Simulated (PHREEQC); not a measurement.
Part of a PHREEQC output (ion-association model, phreeqc.dat) (species under 1e-09 mol/kgw left out):

```
Initial solution 1.

-----------------------------Solution composition------------------------------

	Elements           Molality       Moles

	Cl                1.900e-01   1.900e-01
	Cu(2)             6.100e-03   6.100e-03
	N(5)              2.200e-01   2.200e-01
	S(6)              6.100e-03   6.100e-03
	Sr                1.100e-01   1.100e-01

----------------------------Description of solution----------------------------

                                       pH  =   0.846      Charge balance
                                       pe  =   4.000
    Specific Conductance (µS/cm,  25°C)  = 74718
                        Density (g/cm³)  =   1.03275
                               Volume (L)  =   0.99848
                        Activity of water  =   0.988
                 Ionic strength (mol/kgw)  =   5.314e-01
                       Mass of water (kg)  =   1.000e+00
                 Total alkalinity (eq/kg)  =  -1.900e-01
                       Temperature (°C)  =  25.00
                           Pressure (atm)  = 300.00
                  Electrical balance (eq)  =   4.695e-12
 Percent error, 100*(Cat-|An|)/(Cat+|An|)  =   0.00
                               Iterations  =   7
                                  Total H  = 1.112024e+02
                                  Total O  = 5.619062e+01

----------------------------Distribution of species----------------------------

                                               Log       Log       Log    mole V
   Species          Molality    Activity  Molality  Activity     Gamma  cm³/mol

   H+              1.863e-01   1.425e-01    -0.730    -0.846    -0.116      0.00
   H2O             5.551e+01   9.878e-01     1.744    -0.005     0.000     17.83
Cl            1.900e-01
   Cl-             1.893e-01   1.231e-01    -0.723    -0.910    -0.187     18.84
   CuCl+           6.407e-04   4.163e-04    -3.193    -3.381    -0.187      1.65
   CuCl2           2.141e-05   2.419e-05    -4.669    -4.616     0.053     31.02
   CuCl3-          2.990e-08   1.943e-08    -7.524    -7.712    -0.187     (0)
Cu(2)         6.100e-03
   Cu+2            5.387e-03   1.348e-03    -2.269    -2.870    -0.602    -22.89
   CuCl+           6.407e-04   4.163e-04    -3.193    -3.381    -0.187      1.65
   CuSO4           5.119e-05   5.785e-05    -4.291    -4.238     0.053     13.09
   CuCl2           2.141e-05   2.419e-05    -4.669    -4.616     0.053     31.02
   CuCl3-          2.990e-08   1.943e-08    -7.524    -7.712    -0.187     (0)
N(5)          2.200e-01
   NO3-            2.200e-01   1.346e-01    -0.658    -0.871    -0.213     29.80
S(6)          6.100e-03
   HSO4-           3.747e-03   2.766e-03    -2.426    -2.558    -0.132     40.25
   SO4-2           1.315e-03   2.693e-04    -2.881    -3.570    -0.689     15.74
   SrSO4           9.875e-04   1.116e-03    -3.005    -2.952     0.053     25.05
   CuSO4           5.119e-05   5.785e-05    -4.291    -4.238     0.053     13.09
Sr            1.100e-01
   Sr+2            1.090e-01   2.837e-02    -0.963    -1.547    -0.585    -14.30
   SrSO4           9.875e-04   1.116e-03    -3.005    -2.952     0.053     25.05

------------------------------Saturation indices-------------------------------

  Phase               SI** log IAP   log K(298 K, 300 atm)

  Celestite         1.30     -5.12   -6.42  SrSO4
  H2(g)            -9.74    -12.99   -3.25  H2
  H2O(g)           -1.41     -0.01    1.41  H2O
  O2(g)           -63.62    -66.68   -3.05  O2

**For a gas, SI = log10(fugacity). Fugacity = pressure * phi / 1 atm.
  For ideal gases, phi = 1.
```

Question: What share of the S does its main species hold, and what mean charge does dissolved S carry?

Answer: HSO4- holds 61 % of the S; over all its species the charge per S is -1.05.

This is a speciation only: nothing precipitates in the calculation. The solution is supersaturated, for example in Celestite, so a real one may precipitate; this is no full list. Complexes and solids missing from the database can't appear. Under pressure, the constants of complexes without a molar volume in the database are unreliable. Rows of some solids may be left out of the saturation table. The pe isn't typed and stays at its default of 4, so the indices of metals, sulfur and redox gases mean little. Solids without a molar volume get a wrong pressure term in the table.
